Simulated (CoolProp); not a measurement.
The fluid at 322.84 K and 0.119 MPa flows at 0.32 m/s in a round tube of 1 mm bore and 1.5 µm roughness, fully developed (64/Re and Nu = 3.66 if laminar; Colebrook and Gnielinski if turbulent). The same conditions are run with several fluids, on thermodynamics alone (safety and materials aside).

Computed with CoolProp (reference Helmholtz-energy equation of state of each fluid (isopentane: Lemmon 2006; R507A: Lemmon 2003; R236EA: Rui 2013; methane: Setzmann 1991; R125: Lemmon 2005)). Blends and air are pseudo-pure fits.

```json
[
 {"fluid": "isopentane", "Reynolds number": "141", "Darcy friction factor": "0.455", "pressure drop (Pa/m)": "77.7", "heat-transfer coefficient (W/(m² K))": "62.3", "mass flow (kg/h)": "0.00302"},
 {"fluid": "R507A", "Reynolds number": "[?]", "Darcy friction factor": "0.594", "pressure drop (Pa/m)": "135", "heat-transfer coefficient (W/(m² K))": "56.0", "mass flow (kg/h)": "0.00402"},
 {"fluid": "R236EA", "Reynolds number": "188", "Darcy friction factor": "[?]", "pressure drop (Pa/m)": "[?]", "heat-transfer coefficient (W/(m² K))": "59.5", "mass flow (kg/h)": "[?]"},
 {"fluid": "methane", "Reynolds number": "19.0", "Darcy friction factor": "[?]", "pressure drop (Pa/m)": "123", "heat-transfer coefficient (W/(m² K))": "[?]", "mass flow (kg/h)": "0.000644"},
 {"fluid": "R125", "Reynolds number": "123", "Darcy friction factor": "0.519", "pressure drop (Pa/m)": "143", "heat-transfer coefficient (W/(m² K))": "58.2", "mass flow (kg/h)": "[?]"}
]
```

Q: Some entries are withheld; supply them.

A: 
- R507A, Reynolds number: 108
- R236EA, Darcy friction factor: 0.340
- R236EA, pressure drop (Pa/m): 121
- R236EA, mass flow (kg/h): 0.00629
- methane, Darcy friction factor: 3.36
- methane, heat-transfer coefficient (W/(m² K)): 138
- R125, mass flow (kg/h): 0.00488

Transport values come from each fluid's own correlations; those of isopentane, R236EA are estimates that may be off by 10 % or more.
